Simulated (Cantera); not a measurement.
## Equilibrium for silicon carbide growth: CH3SiCl3 + C2H4 + H2

Input: 1 mol CH3SiCl3, 0.0068 mol C2H4, a varied amount of H2, at 100000 Pa.

Equilibrium computed with Cantera from the NASA thermochemical tables; the gas is ideal and each condensed phase is pure. Candidate condensed phases: C, C6H6, C7H8, C8H18, Si, SiC; 109 gas species. The feed counts by its element totals alone. The tables' values for SiCl3 are old estimates. Rates play no part.

Stable condensed phases:

```
T in °C \ n(H2) in mol
         8.8  13  18  26  38  55  79 110 160 240 340 490
   2300    A   B   B   B   B   B   B   C   C   C   C   C
   2275    A   B   B   B   B   B   B   B   C   C   C   C
   2250    A   B   B   B   B   B   B   B   B   C   C   C
   2225    A   B   B   B   B   B   B   B   B   C   C   C
   2200    A   B   B   B   B   B   B   B   B   B   C   C
   2175    A   B   B   B   B   B   B   B   B   B   C   C
   2150    A   B   B   B   B   B   B   B   B   B   B   C
   2125    A   A   B   B   B   B   B   B   B   B   B   C
   2100    A   A   B   B   B   B   B   B   B   B   B   B
   2075    A   A   B   B   B   B   B   B   B   B   B   B
   2050    A   A   B   B   B   B   B   B   B   B   B   B
   2025    A   A   B   B   B   B   B   B   B   B   B   B
```

A: C + SiC; B: SiC; C: gas only.
